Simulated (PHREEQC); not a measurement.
PHREEQC input (ion-association model, phreeqc.dat):

```
SOLUTION 1
  temp 20
  units mol/kgw
  pH 7 charge
  Cl 0.0956
  Fe(2) 0.0028
  S(6) 0.00047
  Na 0.00094
  K 0.09
END
```

Output:

```
Initial solution 1.

-----------------------------Solution composition------------------------------

	Elements           Molality       Moles

	Cl                9.560e-02   9.560e-02
	Fe(2)             2.800e-03   2.800e-03
	K                 9.000e-02   9.000e-02
	Na                9.400e-04   9.400e-04
	S(6)              4.700e-04   4.700e-04

----------------------------Description of solution----------------------------

                                       pH  =   6.304      Charge balance
                                       pe  =   4.000
    Specific Conductance (µS/cm,  20°C)  = 10563
                        Density (g/cm³)  =   1.00282
                               Volume (L)  =   1.00430
                        Activity of water  =   0.997
                 Ionic strength (mol/kgw)  =   9.928e-02
                       Mass of water (kg)  =   1.000e+00
                 Total alkalinity (eq/kg)  =   7.771e-16
                       Temperature (°C)  =  20.00
                  Electrical balance (eq)  =   1.637e-13
 Percent error, 100*(Cat-|An|)/(Cat+|An|)  =   0.00
                               Iterations  =   4
                                  Total H  = 1.110124e+02
                                  Total O  = 5.550810e+01

----------------------------Distribution of species----------------------------

                                               Log       Log       Log    mole V
   Species          Molality    Activity  Molality  Activity     Gamma  cm³/mol

   H+              6.001e-07   4.962e-07    -6.222    -6.304    -0.083      0.00
   OH-             1.801e-08   1.375e-08    -7.745    -7.862    -0.117     -3.97
   H2O             5.551e+01   9.968e-01     1.744    -0.001     0.000     18.05
Cl            9.560e-02
   Cl-             9.546e-02   7.338e-02    -1.020    -1.134    -0.114     18.16
   FeCl+           1.379e-04   1.080e-04    -3.861    -3.967    -0.106     (0)
Fe(2)         2.800e-03
   Fe+2            2.638e-03   1.066e-03    -2.579    -2.972    -0.394    -21.82
   FeCl+           1.379e-04   1.080e-04    -3.861    -3.967    -0.106     (0)
   FeSO4           2.340e-05   2.394e-05    -4.631    -4.621     0.010     24.60
   FeOH+           5.899e-07   4.631e-07    -6.229    -6.334    -0.105     (0)
   FeHSO4+         9.831e-11   7.700e-11   -10.007   -10.114    -0.106     (0)
   Fe(OH)2         4.973e-12   5.088e-12   -11.303   -11.293     0.010     (0)
   Fe(OH)3-        4.602e-16   3.612e-16   -15.337   -15.442    -0.105     (0)
H(0)          3.584e-24
   H2              1.792e-24   1.833e-24   -23.747   -23.737     0.010     28.61
K             9.000e-02
   K+              8.992e-02   6.891e-02    -1.046    -1.162    -0.116      9.06
   KSO4-           7.773e-05   6.141e-05    -4.109    -4.212    -0.102     34.22
Na            9.400e-04
   Na+             9.394e-04   7.394e-04    -3.027    -3.131    -0.104     -1.37
   NaSO4-          6.294e-07   4.973e-07    -6.201    -6.303    -0.102     16.39
   NaOH            9.938e-22   1.017e-21   -21.003   -20.993     0.010     (0)
O(0)          0.000e+00
   O2              0.000e+00   0.000e+00   -46.560   -46.550     0.010     29.98
S(6)          4.700e-04
   SO4-2           3.682e-04   1.386e-04    -3.434    -3.858    -0.424     14.82
   KSO4-           7.773e-05   6.141e-05    -4.109    -4.212    -0.102     34.22
   FeSO4           2.340e-05   2.394e-05    -4.631    -4.621     0.010     24.60
   NaSO4-          6.294e-07   4.973e-07    -6.201    -6.303    -0.102     16.39
   HSO4-           7.672e-09   6.009e-09    -8.115    -8.221    -0.106     40.16
   FeHSO4+         9.831e-11   7.700e-11   -10.007   -10.114    -0.106     (0)

------------------------------Saturation indices-------------------------------

  Phase               SI** log IAP   log K(293 K,   1 atm)

  H2(g)           -20.65    -23.74   -3.09  H2
  H2O(g)           -1.64     -0.00    1.63  H2O
  Halite           -5.83     -4.27    1.57  NaCl
  Melanterite      -4.57     -6.84   -2.27  FeSO4:7H2O
  O2(g)           -43.70    -46.55   -2.85  O2
  Sylvite          -3.17     -2.30    0.87  KCl

**For a gas, SI = log10(fugacity). Fugacity = pressure * phi / 1 atm.
  For ideal gases, phi = 1.
```

No solid was allowed to form. Rows of some solids may be left out of the saturation table. The pe isn't typed and stays at its default of 4, so the indices of metals, sulfur and redox gases mean little.
